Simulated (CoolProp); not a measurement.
A single-stage vapour-compression cycle with the fluid: evaporating at 319.15 K (dew point), condensing at 375.15 K (bubble point), superheat 8 K, subcooling 8 K, compressor efficiency 0.6, no pressure losses. The same conditions are run with several fluids, on thermodynamics alone (safety and materials aside).

Computed with CoolProp (reference Helmholtz-energy equation of state of each fluid (R142b: Lemmon 2006; R1234ze(Z): Akasaka 2019; R152A: Outcalt 1996; R236EA: Rui 2013; dimethyl ether: Wu 2011; ammonia: Gao 2020)).

```
fluid           cooling COP  pressure ratio  discharge temperature (K)  refrigerating effect (kJ/kg)  volumetric capacity (kJ/m³)
--------------  -----------  --------------  -------------------------  ----------------------------  ---------------------------
R142b                   [?]            3.51                      397.1                           124                         3230
R1234ze(Z)             2.67            4.05                      395.4                           [?]                         2140
R152A                  2.34            3.42                      409.4                           161                         5080
R236EA                 2.42            4.06                        [?]                          85.8                         2170
dimethyl ether          [?]             [?]                      407.7                           247                         5140
ammonia                2.57            3.55                      477.2                           839                        11300
```

**Question.** Complete the blanks.

**Answer.** 
- R142b, cooling COP: 2.55
- R1234ze(Z), refrigerating effect (kJ/kg): 131
- R236EA, discharge temperature (K): 381.8
- dimethyl ether, cooling COP: 2.49
- dimethyl ether, pressure ratio: 3.29
